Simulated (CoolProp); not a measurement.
The fluid at 387.37 K and 0.334 MPa is throttled through a valve to 0.151 MPa with no heat exchange. The same conditions are run with several fluids, on thermodynamics alone (safety and materials aside).

Model: reference Helmholtz-energy equation of state of each fluid (R1234ze(E): Thol 2016; R1336mzz(E): Akasaka 2023; R134a: Tillner-Roth 1994; cyclopentane: Gedanitz 2015; R13: Platzer 1990), in CoolProp. The equations of Platzer and Polt are older, rougher fits.

```
fluid         temperature change (K)  final density (kg/m³)
------------  ----------------------  ---------------------
R1234ze(E)                      -1.7                    [?]
R1336mzz(E)                     -2.3                    [?]
R134a                           -1.7                    [?]
cyclopentane                     [?]                    [?]
R13                              [?]                    [?]
```

Fill in the missing entries.


- R1234ze(E), final density (kg/m³): 5.45
- R1336mzz(E), final density (kg/m³): 7.92
- R134a, final density (kg/m³): 4.86
- cyclopentane, temperature change (K): -3.3
- cyclopentane, final density (kg/m³): 3.42
- R13, temperature change (K): -1.0
- R13, final density (kg/m³): 4.94
